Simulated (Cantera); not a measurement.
What does this Cantera script print?

```python
import numpy as np
import cantera as ct

gas = ct.Solution("gri30.yaml")
gas.TPX = 1498, 380000, {'CH3OH': 1, 'O2': 1.36, 'N2': 5.13}
reactor = ct.IdealGasConstPressureReactor(gas, energy="on", clone=False)
net = ct.ReactorNet([reactor])
net.rtol, net.atol = 1e-08, 1e-16
show = ['CH3OH', 'O2', 'CH2O', 'H2O2', 'NO', 'CH2CO', 'C2H2']
times = np.geomspace(1e-06, 2, 14)

steps = ct.SolutionArray(gas, extra=["t"])
rows = []
print(f"{'t/s':>10s}{'T/K':>9s}{'P/Pa':>11s}" + "".join(f"{s:>11s}" for s in show))
for t in times:
    while net.time < t:
        t_next = net.step()
        steps.append(gas.state, t=t_next)
    rows.append([np.interp(t, steps.t, y) for y in (steps.T, steps.P, *steps(*show).X.T)])
    print(f"{t:10.3e}{rows[-1][0]:9.1f}{rows[-1][1]:11.4g}" + "".join(f"{x:11.3e}" for x in rows[-1][2:]))
rate = np.gradient(steps.T, steps.t)
print("integrator steps:", len(steps.t))
if steps.T.max() > steps.T[0] + 200:
    print(f"time of steepest temperature rise: {steps.t[rate.argmax()]:.4e} s")
gas.TPX = 1498, 380000, {'CH3OH': 1, 'O2': 1.36, 'N2': 5.13}
gas.equilibrate("HP")
print(f"equilibrium (HP): T = {gas.T:.1f} K  " + "  ".join(f"{s} {gas[s].X[0]:.3e}" for s in show))
```

Result:

```
       t/s      T/K       P/Pa      CH3OH         O2       CH2O       H2O2         NO      CH2CO       C2H2
 1.000e-06   1498.0    3.8e+05  1.335e-01  1.816e-01  2.030e-05  1.329e-08  5.112e-15  3.582e-13  2.851e-12
 3.053e-06   1498.0    3.8e+05  1.334e-01  1.815e-01  7.248e-05  4.020e-07  1.921e-14  3.458e-12  8.947e-12
 9.319e-06   1498.1    3.8e+05  1.331e-01  1.813e-01  3.001e-04  8.336e-06  7.646e-14  3.533e-11  2.863e-11
 2.845e-05   1500.7    3.8e+05  1.306e-01  1.799e-01  2.348e-03  1.094e-04  5.797e-13  5.603e-10  1.078e-10
 8.685e-05   2706.2    3.8e+05  3.908e-15  1.862e-02  1.822e-09  5.495e-07  2.000e-04  4.146e-16  2.107e-17
 2.651e-04   2825.9    3.8e+05  3.242e-15  1.365e-02  1.690e-09  6.096e-07  2.510e-03  4.586e-16  4.442e-17
 8.094e-04   2818.0    3.8e+05  3.422e-15  1.242e-02  1.735e-09  5.739e-07  6.394e-03  4.823e-16  4.735e-17
 2.471e-03   2815.0    3.8e+05  3.496e-15  1.196e-02  1.753e-09  5.602e-07  7.873e-03  4.915e-16  4.851e-17
 7.543e-03   2814.9    3.8e+05  3.497e-15  1.195e-02  1.753e-09  5.600e-07  7.894e-03  4.916e-16  4.853e-17
 2.303e-02   2814.9    3.8e+05  3.497e-15  1.195e-02  1.753e-09  5.600e-07  7.894e-03  4.916e-16  4.853e-17
 7.030e-02   2814.9    3.8e+05  3.497e-15  1.195e-02  1.753e-09  5.600e-07  7.894e-03  4.916e-16  4.853e-17
 2.146e-01   2814.9    3.8e+05  3.497e-15  1.195e-02  1.753e-09  5.600e-07  7.894e-03  4.916e-16  4.853e-17
 6.551e-01   2814.9    3.8e+05  3.497e-15  1.195e-02  1.753e-09  5.600e-07  7.894e-03  4.916e-16  4.853e-17
 2.000e+00   2814.9    3.8e+05  3.497e-15  1.195e-02  1.753e-09  5.600e-07  7.894e-03  4.916e-16  4.853e-17
integrator steps: 1728
time of steepest temperature rise: 6.8531e-05 s
equilibrium (HP): T = 2814.9 K  CH3OH 3.638e-15  O2 1.195e-02  CH2O 1.753e-09  H2O2 5.600e-07  NO 7.894e-03  CH2CO 5.351e-16  C2H2 5.190e-17
```

Cantera simulation using GRI-Mech 3.0 (53 species, 325 reactions); the numbers are that mechanism's predictions, not measurements. GRI-Mech 3.0 was tuned for natural gas; its chemistry of methanol as a main component is partial and can be far from experiment.
